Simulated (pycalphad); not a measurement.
An equivalent pycalphad script:

```python
from pycalphad import Database, equilibrium, calculate, variables as v
import numpy as np
db = Database('COST507.tdb')
comps = ['SI', 'TI', 'VA']
phases = ['BCC_A2', 'DIAMOND_A4', 'HCP_A3', 'LIQUID', 'SI2TI', 'SI3TI5', 'SI4TI5', 'SITI', 'SITI3']
eq = equilibrium(db, comps, phases, {v.X('TI'): 0.874, v.T: np.arange(2600, 499, -75), v.P: 101325, v.N: 1}, output=['HM', 'SM'])
```

CALPHAD calculation (pycalphad, COST 507 light-alloy database (1999)), 1 atm. The data set is of 1999 and partly superseded. Amounts are mole fractions of atoms. Diffusion is slow at the low end, where real alloys seldom reach equilibrium.

Results at three of the temperatures:

```
T = 1850.00 K, P = 101325 Pa, N = 1 mol of atoms
G = -134813 J/mol, H = 43836 J/mol, S = 96.57 J/(mol K)  (SER reference)
chemical potentials (J/mol): Si -277840, Ti -114194
phase             fraction      x(Si)      x(Ti)
LIQUID              1.0000     0.1260     0.8740
```

```
T = 650.00 K, P = 101325 Pa, N = 1 mol of atoms
G = -47978 J/mol, H = -15685 J/mol, S = 49.68 J/(mol K)  (SER reference)
chemical potentials (J/mol): Si -213490, Ti -24117
phase             fraction      x(Si)      x(Ti)
HCP_A3              0.5023     0.0031     0.9969
SITI3               0.4977     0.2500     0.7500
```

```
T = 575.00 K, P = 101325 Pa, N = 1 mol of atoms
G = -44381 J/mol, H = -17830 J/mol, S = 46.17 J/(mol K)  (SER reference)
chemical potentials (J/mol): Si -211122, Ti -20343
phase             fraction      x(Si)      x(Ti)
HCP_A3              0.5015     0.0027     0.9973
SITI3               0.4985     0.2500     0.7500
```

Changes of the phase set, refined by bisection:

```
T (°C)     phases above     phases below
------  ---------------  ---------------
1358.6           LIQUID  BCC_A2 + LIQUID
1339.8  BCC_A2 + LIQUID  BCC_A2 + SI3TI5
1170.1  BCC_A2 + SI3TI5   BCC_A2 + SITI3
866.2    BCC_A2 + SITI3   HCP_A3 + SITI3
```

Database names, with the compositions (at.%) that they take in these runs: SI3TI5: Ti 64 Si 36; SITI3: Ti 75 Si 25. BCC_A2 is bcc; HCP_A3 is hcp.
